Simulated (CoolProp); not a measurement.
A single-stage vapour-compression cycle with the fluid: evaporating at 320.15 K (dew point), condensing at 345.15 K (bubble point), superheat 8 K, subcooling 5 K, compressor efficiency 0.75, no pressure losses. The same conditions are run with several fluids, on thermodynamics alone (safety and materials aside).

Computed with CoolProp (reference Helmholtz-energy equation of state of each fluid (CF3OCH3 (HFE-143m): Akasaka 2012; R1336mzz(E): Akasaka 2023; cyclohexane: Zhou 2014; fluoroethane (R161): Wu 2012; n-pentane: Thol 2019; n-perfluorohexane: Gao 2022)).

```
fluid                cooling COP  pressure ratio  discharge temperature (K)  refrigerating effect (kJ/kg)  volumetric capacity (kJ/m³)
-------------------  -----------  --------------  -------------------------  ----------------------------  ---------------------------
CF3OCH3 (HFE-143m)          8.13            1.79                      356.1                           134                         6440
R1336mzz(E)                 8.59            1.98                      350.2                           113                         3030
cyclohexane                 9.21            2.39                      354.8                           350                          355
fluoroethane (R161)         8.00            1.73                      364.0                           261                         9480
n-pentane                   9.02            2.06                      350.1                           314                         1270
n-perfluorohexane           8.62            2.30                      345.1                          72.2                          664
```

The compression ends wet for: n-perfluorohexane.
